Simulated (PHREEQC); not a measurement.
**Nickel, zinc or cadmium bath**

Solution (25 °C): 0.066 mol/kgw CdCl2 and 0.084 mol/kgw MnSO4. Closed to the air; pH follows from the charge balance.

Model: ion-association model, phreeqc.dat, run in PHREEQC.

Give the saturation index SI = log(IAP/K) of Cd(OH)2 (Cd(OH)2), Pyrochroite (Mn(OH)2), before anything precipitates. Which could form?

Cd(OH)2 -4.63; Pyrochroite -5.59. All of them are undersaturated. (pH 5.71.)
